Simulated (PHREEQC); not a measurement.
PHREEQC input (ion-association model, phreeqc.dat):

```
SOLUTION 1
  temp 70
  units mmol/kgw
  pH 7 charge
  Si 0.68
  F 4.08
  Na 1.36
END
```

Output (species under 1e-08 mol/kgw left out):

```
Initial solution 1.

-----------------------------Solution composition------------------------------

	Elements           Molality       Moles

	F                 4.080e-03   4.080e-03
	Na                1.360e-03   1.360e-03
	Si                6.800e-04   6.800e-04

----------------------------Description of solution----------------------------

                                       pH  =   3.417      Charge balance
                                       pe  =   4.000
    Specific Conductance (µS/cm,  70°C)  = 644
                        Density (g/cm³)  =   0.97787
                               Volume (L)  =   1.02281
                        Activity of water  =   1.000
                 Ionic strength (mol/kgw)  =   1.774e-03
                       Mass of water (kg)  =   1.000e+00
                 Total alkalinity (eq/kg)  =  -2.720e-03
                       Temperature (°C)  =  70.00
                  Electrical balance (eq)  =   3.357e-16
 Percent error, 100*(Cat-|An|)/(Cat+|An|)  =   0.00
                               Iterations  =  12
                                  Total H  = 1.110178e+02
                                  Total O  = 5.550888e+01

----------------------------Distribution of species----------------------------

                                               Log       Log       Log    mole V
   Species          Molality    Activity  Molality  Activity     Gamma  cm³/mol

   H+              4.018e-04   3.830e-04    -3.396    -3.417    -0.021      0.00
   H2O             5.551e+01   9.999e-01     1.744    -0.000     0.000     18.43
F             4.080e-03
   HF              2.247e-03   2.248e-03    -2.648    -2.648     0.000     13.74
   F-              1.716e-03   1.630e-03    -2.765    -2.788    -0.022     -2.17
   HF2-            1.687e-05   1.603e-05    -4.773    -4.795    -0.022     22.50
   SiF6-2          1.364e-05   1.115e-05    -4.865    -4.953    -0.088     42.56
   NaF             1.211e-06   1.211e-06    -5.917    -5.917     0.000      8.31
Na            1.360e-03
   Na+             1.359e-03   1.291e-03    -2.867    -2.889    -0.022     -0.07
   NaF             1.211e-06   1.211e-06    -5.917    -5.917     0.000      8.31
Si            6.800e-04
   H4SiO4          6.664e-04   6.666e-04    -3.176    -3.176     0.000     49.70
   SiF6-2          1.364e-05   1.115e-05    -4.865    -4.953    -0.088     42.56

------------------------------Saturation indices-------------------------------

  Phase               SI** log IAP   log K(343 K,   1 atm)

  Chalcedony       -0.08     -3.18   -3.10  SiO2
  H2(g)           -15.02    -18.15   -3.14  H2
  H2O(g)           -0.52     -0.00    0.51  H2O
  O2(g)           -40.37    -43.46   -3.09  O2
  Quartz            0.23     -3.18   -3.40  SiO2
  SiO2(a)          -0.79     -3.18   -2.39  SiO2

**For a gas, SI = log10(fugacity). Fugacity = pressure * phi / 1 atm.
  For ideal gases, phi = 1.
```

Precipitation was switched off in this run. Saturation is exceeded, for instance for Quartz (slow to form); the values hold only as long as no solid forms. At this temperature some constants are extrapolated from 25 °C, and those without enthalpy data are left unchanged. SiF6-2 is the database's only silicon fluoride. Rows of some solids may be left out of the saturation table. The pe isn't typed and stays at its default of 4, so the indices of metals, sulfur and redox gases mean little. Solids whose constants lack an enthalpy keep their 25 °C log K in the table.
